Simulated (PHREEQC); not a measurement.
PHREEQC input (ion-association model, wateq4f.dat):

```
SOLUTION 1
  temp 20
  units mol/kgw
  pH 7 charge
  Se(4) 0.00039
  Na 0.76
  Cl 0.66
END
```

Output:

```
Initial solution 1.

-----------------------------Solution composition------------------------------

	Elements           Molality       Moles

	Cl                6.600e-01   6.600e-01
	Na                7.600e-01   7.600e-01
	Se(4)             3.900e-04   3.900e-04

----------------------------Description of solution----------------------------

                                       pH  =  12.956      Charge balance
                                       pe  =   4.000
                        Activity of water  =   0.974
                 Ionic strength (mol/kgw)  =   7.604e-01
                       Mass of water (kg)  =   1.000e+00
                 Total alkalinity (eq/kg)  =   9.922e-02
                       Temperature (°C)  =  20.00
                  Electrical balance (eq)  =  -1.958e-10
 Percent error, 100*(Cat-|An|)/(Cat+|An|)  =  -0.00
                               Iterations  =  10
                                  Total H  = 1.111117e+02
                                  Total O  = 5.560661e+01

----------------------------Distribution of species----------------------------

                                               Log       Log       Log    mole V
   Species          Molality    Activity  Molality  Activity     Gamma  cm³/mol

   OH-             9.922e-02   5.972e-02    -1.003    -1.224    -0.220     (0)
   H+              1.472e-13   1.108e-13   -12.832   -12.956    -0.123      0.00
   H2O             5.551e+01   9.742e-01     1.744    -0.011     0.000     18.05
Cl            6.600e-01
   Cl-             6.600e-01   4.078e-01    -0.180    -0.390    -0.209     (0)
H(0)          1.533e-37
   H2              7.667e-38   9.134e-38   -37.115   -37.039     0.076     (0)
Na            7.600e-01
   Na+             7.600e-01   5.396e-01    -0.119    -0.268    -0.149     (0)
O(0)          1.819e-20
   O2              9.093e-21   1.083e-20   -20.041   -19.965     0.076     (0)
Se(4)         3.900e-04
   SeO3-2          3.900e-04   1.289e-04    -3.409    -3.890    -0.481     (0)
   HSeO3-          5.953e-09   4.514e-09    -8.225    -8.345    -0.120     (0)
   H2SeO3          2.360e-19   2.811e-19   -18.627   -18.551     0.076     (0)

------------------------------Saturation indices-------------------------------

  Phase               SI** log IAP   log K(293 K,   1 atm)

  H2(g)           -33.91    -37.04   -3.13  H2
  H2O(g)           -1.65     -0.01    1.64  H2O
  Halite           -2.23     -0.66    1.57  NaCl
  O2(g)           -17.11    -19.97   -2.85  O2
  SeO2            -21.41    -29.79   -8.38  SeO2

**For a gas, SI = log10(fugacity). Fugacity = pressure * phi / 1 atm.
  For ideal gases, phi = 1.
```

This is a speciation only: nothing precipitates in the calculation. The ionic strength is past about 0.7 mol/kgw, beyond the range of this activity model, so the values are rough. Rows of some solids may be left out of the saturation table. The pe isn't typed and stays at its default of 4, so the indices of metals, sulfur and redox gases mean little.
